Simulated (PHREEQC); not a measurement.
Part of a PHREEQC output (ion-association model, phreeqc.dat) (species under 1e-09 mol/kgw left out):

```
Initial solution 1.

-----------------------------Solution composition------------------------------

	Elements           Molality       Moles

	N(5)              3.700e-03   3.700e-03
	P                 9.600e-03   9.600e-03
	Si                1.700e-05   1.700e-05

----------------------------Description of solution----------------------------

                                       pH  =   2.112      Charge balance
                                       pe  =   4.000
    Specific Conductance (µS/cm,  25°C)  = 3143
                        Density (g/cm³)  =   0.99772
                               Volume (L)  =   1.00346
                        Activity of water  =   1.000
                 Ionic strength (mol/kgw)  =   8.416e-03
                       Mass of water (kg)  =   1.000e+00
                 Total alkalinity (eq/kg)  =  -1.330e-02
                       Temperature (°C)  =  25.00
                  Electrical balance (eq)  =  -1.392e-17
 Percent error, 100*(Cat-|An|)/(Cat+|An|)  =  -0.00
                               Iterations  =   9
                                  Total H  = 1.110450e+02
                                  Total O  = 5.555578e+01

----------------------------Distribution of species----------------------------

                                               Log       Log       Log    mole V
   Species          Molality    Activity  Molality  Activity     Gamma  cm³/mol

   H+              8.416e-03   7.732e-03    -2.075    -2.112    -0.037      0.00
   H2O             5.551e+01   9.996e-01     1.744    -0.000     0.000     18.07
N(5)          3.700e-03
   NO3-            3.700e-03   3.352e-03    -2.432    -2.475    -0.043     29.55
P             9.600e-03
   H3PO4           4.884e-03   4.894e-03    -2.311    -2.310     0.001     47.41
   H2PO4-          4.716e-03   4.299e-03    -2.326    -2.367    -0.040     33.27
   HPO4-2          5.020e-08   3.452e-08    -7.299    -7.462    -0.163      6.94
Si            1.700e-05
   H4SiO4          1.700e-05   1.703e-05    -4.770    -4.769     0.001     52.08

------------------------------Saturation indices-------------------------------

  Phase               SI** log IAP   log K(298 K,   1 atm)

  Chalcedony       -1.22     -4.77   -3.55  SiO2
  H2(g)           -12.27    -15.37   -3.10  H2
  H2O(g)           -1.50     -0.00    1.50  H2O
  O2(g)           -58.74    -61.63   -2.89  O2
  Quartz           -0.79     -4.77   -3.98  SiO2
  SiO2(a)          -2.06     -4.77   -2.71  SiO2

**For a gas, SI = log10(fugacity). Fugacity = pressure * phi / 1 atm.
  For ideal gases, phi = 1.
```

What share of the P does its main species hold, and what mean charge does dissolved P carry?

H3PO4 holds 51 % of the P; over all its species the charge per P is -0.49.

This is a speciation only: nothing precipitates in the calculation. Species that the database lacks are ignored. Rows of some solids may be left out of the saturation table. The pe isn't typed and stays at its default of 4, so the indices of metals, sulfur and redox gases mean little.
